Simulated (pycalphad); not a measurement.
Source of the numbers: pycalphad with the COST 507 light-alloy database (1999); pressure 1 atm. The database dates from 1999; later assessments differ in places, in temperatures and in the compounds included. Diffusion is slow at the low end, where real alloys seldom reach equilibrium.

Problem. How does the equilibrium phase assembly of Ti-8.858Si (wt.%) change on cooling from 2600 K to 500 K?

Solution. 
| T (K) | phases above | phases below |
|---|---|---|
| 1665.1 | LIQUID | LIQUID + SI3TI5 |
| 1613 ± 1 | LIQUID + SI3TI5 | BCC_A2 + SI3TI5 |
| 1443.2 | BCC_A2 + SI3TI5 | BCC_A2 + SITI3 |
| 1139.4 | BCC_A2 + SITI3 | HCP_A3 + SITI3 |
Changes were sought between steps of 50 K, so a narrower field can be missed.

Database names, with the compositions (at.%) that they take in these runs: SI3TI5: Ti 64 Si 36; SITI3: Ti 75 Si 25. BCC_A2 is bcc; HCP_A3 is hcp.
